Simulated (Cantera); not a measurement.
Feed: 1 mol TiCl₄, 0.12 mol NH₃, 110 mol N₂.

Cantera equilibrium calculation (NASA polynomials, part measured and part estimated; ideal gas, pure solids and liquids). Candidate condensed phases: NH₄Cl, Ti, TiCl₂, TiCl₃, TiCl₄, TiN; 17 gas species. The tables' values for TiCl₂ are old estimates. TiN: taken at fixed stoichiometry. Rates play no part.

Problem. What condenses at these points (T in °C, P in Pa): (950, 27000); (900, 37); (1350, 1900); (1050, 10); (1250, 7200)?

Solution. 
```tsv
T (°C)	P in Pa	condensed phases	Ti condensed (%)
950	27000	TiN	6.1
900	37	gas only	0.0
1350	1900	gas only	0.0
1050	10	gas only	0.0
1250	7200	gas only	0.0
```
